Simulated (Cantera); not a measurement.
A Cantera script and what it prints.

```python
import numpy as np
import cantera as ct

gas_names = """
    C CF CF2 CF3 CF4 C2 C2F2 C2F4 C3 C4 C5 F F2
""".split()
cond_names = """
    C(gr)
""".split()


def load(file, names, dense=False):
    # The tables refer to 1 bar. Condensed volumes are neglected.
    table = {s.name: s for s in ct.Species.list_from_file(file)}
    out = []
    for n in names:
        d = dict(table[n].input_data)
        d["thermo"] = dict(d["thermo"], **{"reference-pressure": 1e5})
        if dense:
            d["equation-of-state"] = {"model": "constant-volume", "density": "1e6 g/cm^3"}
        out.append(ct.Species.from_dict(d))
    return out


gas = ct.Solution(thermo="ideal-gas", species=load("nasa_gas.yaml", gas_names))
cond = {s.name: ct.Solution(thermo="fixed-stoichiometry", species=[s], name=s.name)
        for s in load("nasa_condensed.yaml", cond_names, dense=True)}
atoms = {
    'C2F6': {'C': 2, 'F': 6},
    'F2': {'F': 2},
}
top_T = {'C(gr)': 4500}  # K; cautious upper limits of use, not melting points


def equilibrate(T, P, feed):
    n = {}
    for name, mol in feed.items():
        for a, k in atoms[name].items():
            n[a] = n.get(a, 0.0) + k * mol
    gas.TPX = T, P, n
    mass = sum(n.values()) * gas.mean_molecular_weight
    gas.equilibrate("TP")
    valid = [c for c in cond.values() if c.min_temp <= T <= top_T.get(c.name, c.max_temp)]
    mix = ct.Mixture([(gas, mass / gas.mean_molecular_weight)] + [(c, 0.0) for c in valid])
    mix.T, mix.P = T, P
    mix.equilibrate("TP", solver="vcs", rtol=1e-11, max_steps=5000)
    return mix


results = []
feed = {'C2F6': 1, 'F2': 0.6}  # mol
P = 100000  # Pa
for T in [1923, 1998, 2073, 2148, 2223, 2298, 2373, 2448, 2523, 2598, 2673]:
    mix = equilibrate(T, P, feed)
    results.append((T, P, feed, dict(zip(mix.species_names, mix.species_moles))))
    x = sorted(zip(gas.X, gas.species_names), reverse=True)
    print(f"T = {T:g} K  P = {P:g} Pa  gas = {mix.phase_moles(0):.4g} mol")
    print("   x: " + "  ".join(f"{s} {v:.3e}" for v, s in x if v > 1e-06))
    print("   condensed (mol): " + ("  ".join(f"{mix.phase(i).name} {mix.phase_moles(i):.4g}"
          for i in range(1, mix.n_phases) if mix.phase_moles(i) > 1e-12) or "none"))
```

Output:

```
T = 1923 K  P = 100000 Pa  gas = 1.807 mol
   x: CF4 9.921e-01  CF2 5.717e-03  CF3 1.679e-03  F 5.255e-04  C2F4 3.045e-06  CF 1.641e-06
   condensed (mol): C(gr) 0.1943
T = 1998 K  P = 100000 Pa  gas = 1.813 mol
   x: CF4 9.852e-01  CF2 1.088e-02  CF3 2.832e-03  F 1.104e-03  C2F4 5.790e-06  CF 5.074e-06
   condensed (mol): C(gr) 0.1893
T = 2073 K  P = 100000 Pa  gas = 1.823 mol
   x: CF4 9.735e-01  CF2 1.970e-02  CF3 4.579e-03  F 2.196e-03  CF 1.442e-05  C2F4 1.045e-05
   condensed (mol): C(gr) 0.1809
T = 2148 K  P = 100000 Pa  gas = 1.84 mol
   x: CF4 9.547e-01  CF2 3.401e-02  CF3 7.108e-03  F 4.155e-03  CF 3.798e-05  C2F4 1.794e-05
   condensed (mol): C(gr) 0.1673
T = 2223 K  P = 100000 Pa  gas = 1.868 mol
   x: CF4 9.256e-01  CF2 5.618e-02  CF3 1.060e-02  F 7.505e-03  CF 9.328e-05  C2F4 2.932e-05  C2F2 1.621e-06
   condensed (mol): C(gr) 0.1459
T = 2298 K  P = 100000 Pa  gas = 1.911 mol
   x: CF4 8.827e-01  CF2 8.887e-02  CF3 1.519e-02  F 1.299e-02  CF 2.149e-04  C2F4 4.554e-05  C2F2 3.722e-06
   condensed (mol): C(gr) 0.1136
T = 2373 K  P = 100000 Pa  gas = 1.976 mol
   x: CF4 8.224e-01  CF2 1.346e-01  F 2.156e-02  CF3 2.084e-02  CF 4.659e-04  C2F4 6.699e-05  C2F2 7.999e-06
   condensed (mol): C(gr) 0.06649
T = 2448 K  P = 100000 Pa  gas = 2.071 mol
   x: CF4 7.422e-01  CF2 1.950e-01  F 3.441e-02  CF3 2.727e-02  CF 9.534e-04  C2F4 9.275e-05  C2F2 1.608e-05
   condensed (mol): none
T = 2523 K  P = 100000 Pa  gas = 2.136 mol
   x: CF4 7.024e-01  CF2 2.019e-01  F 6.375e-02  CF3 3.066e-02  CF 1.144e-03  C2F4 6.734e-05  C2F2 1.163e-05  F2 2.293e-06
   condensed (mol): none
T = 2598 K  P = 100000 Pa  gas = 2.248 mol
   x: CF4 6.404e-01  CF2 2.138e-01  F 1.103e-01  CF3 3.395e-02  CF 1.440e-03  C2F4 5.241e-05  C2F2 9.625e-06  F2 5.429e-06
   condensed (mol): none
T = 2673 K  P = 100000 Pa  gas = 2.43 mol
   x: CF4 5.524e-01  CF2 2.318e-01  F 1.771e-01  CF3 3.676e-02  CF 1.919e-03  C2F4 4.367e-05  F2 1.122e-05  C2F2 9.280e-06
   condensed (mol): none
```

Equilibrium computed with Cantera from the NASA thermochemical tables; the gas is ideal and each condensed phase is pure. The feed counts by its element totals alone. The tables' values for C2F4 are old estimates; treat these amounts as uncertain. Gases not in the tables: C2F6 and larger saturated fluorocarbons.
